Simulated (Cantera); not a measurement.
Cantera run:

```python
import numpy as np
import cantera as ct

gas_names = """
    CL ALCL O3 AL2O
""".split()
cond_names = """
    ALCL3(s) ALCL3(L) AL(cr) AL(L)
""".split()


def load(file, names, dense=False):
    # The tables refer to 1 bar. Condensed volumes are neglected.
    table = {s.name: s for s in ct.Species.list_from_file(file)}
    out = []
    for n in names:
        d = dict(table[n].input_data)
        d["thermo"] = dict(d["thermo"], **{"reference-pressure": 1e5})
        if dense:
            d["equation-of-state"] = {"model": "constant-volume", "density": "1e6 g/cm^3"}
        out.append(ct.Species.from_dict(d))
    return out


species = {s.name: s for s in load("nasa_gas.yaml", gas_names) + load("nasa_condensed.yaml", cond_names)}
# Each term lists the table entries of one substance; the one whose range holds T is used.
reactions = {
    '2 Cl(g) + AlCl(g) = AlCl3':
        [(-2, ['CL']), (-1, ['ALCL']), (1, ['ALCL3(s)', 'ALCL3(L)'])],
    '6 Al + O3(g) = 3 Al2O(g)':
        [(-6, ['AL(cr)', 'AL(L)']), (-1, ['O3']), (3, ['AL2O'])],
}


def pick(names, T):
    return next(species[n] for n in names if species[n].thermo.min_temp <= T <= species[n].thermo.max_temp)


results = []
for label, terms in reactions.items():
    print(label)
    print("     T/K   dH/kJ  dS/(J/K)   dG/kJ   log10 K")
    for T in [300, 423, 448, 473, 498, 523, 548, 573]:
        used = [(nu, pick(names, T)) for nu, names in terms]
        dH = sum(nu * s.thermo.h(T) for nu, s in used) / 1e6
        dS = sum(nu * s.thermo.s(T) for nu, s in used) / 1e3
        dG = dH - T * dS / 1e3
        logK = -dG * 1e6 / (ct.gas_constant * T * np.log(10))
        results.append((label, T, dH, dS, dG, logK, [s.name for _, s in used]))
        print(f"{T:8g} {dH:8.1f} {dS:8.1f} {dG:8.1f} {logK:8.2f}")
```

Output:

```
2 Cl(g) + AlCl(g) = AlCl3
     T/K   dH/kJ  dS/(J/K)   dG/kJ   log10 K
     300   -896.8   -449.0   -762.1   132.68
     423   -894.7   -443.3   -707.2    87.33
     448   -894.1   -442.0   -696.1    81.16
     473   -858.0   -364.5   -685.6    75.72
     498   -856.9   -362.2   -676.6    70.96
     523   -855.9   -360.1   -667.5    66.67
     548   -854.8   -358.1   -658.5    62.77
     573   -853.7   -356.1   -649.6    59.22
6 Al + O3(g) = 3 Al2O(g)
     T/K   dH/kJ  dS/(J/K)   dG/kJ   log10 K
     300   -577.4    348.0   -681.8   118.71
     423   -581.3    337.1   -723.9    89.39
     448   -582.2    335.1   -732.3    85.39
     473   -583.1    333.1   -740.7    81.79
     498   -584.1    331.2   -749.0    78.56
     523   -585.0    329.3   -757.2    75.63
     548   -586.0    327.4   -765.5    72.96
     573   -587.0    325.6   -773.6    70.52
```

Source: NASA polynomial tables (part measured, part estimated), evaluated in Cantera. Condensed species are held in their standard states even where they would react or evaporate.
